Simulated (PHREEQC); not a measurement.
Solution (25 °C): 180 mmol/kgw Pb(NO3)2, 27 mmol/kgw MgSO4, 29 mmol/kgw H2SO4 and 52 mmol/kgw NaCl. Closed to the air; pH follows from the charge balance.

The numbers come from PHREEQC with the ion-association model, wateq4f.dat.

Q: Give the saturation index SI = log(IAP/K) of Cotunnite (PbCl2), Larnakite (PbO:PbSO4), Halite (NaCl), before anything precipitates. Which could form?

A: Cotunnite -0.36; Larnakite -2.85; Halite -4.72. All of them are undersaturated. (pH 1.46.)
